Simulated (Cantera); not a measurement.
Source: NASA polynomial tables (part measured, part estimated), evaluated in Cantera. Values are per mole of reaction as written; species without (g) are pure solids or liquids, kept so even where they would boil at 1 bar. VO: taken at fixed stoichiometry.

### Question
Between 1200 and 1700 K, where is each reaction favourable under standard conditions?
- V₂O₅ ⇌ O₃(g) + 2 VO

### Answer
- V₂O₅ ⇌ O₃(g) + 2 VO: ΔG° is 629 kJ at 1200 K and 576 kJ at 1700 K; it stays positive (K < 1). ΔH° is 757 kJ and ΔS° 106 J/K at 1700 K.
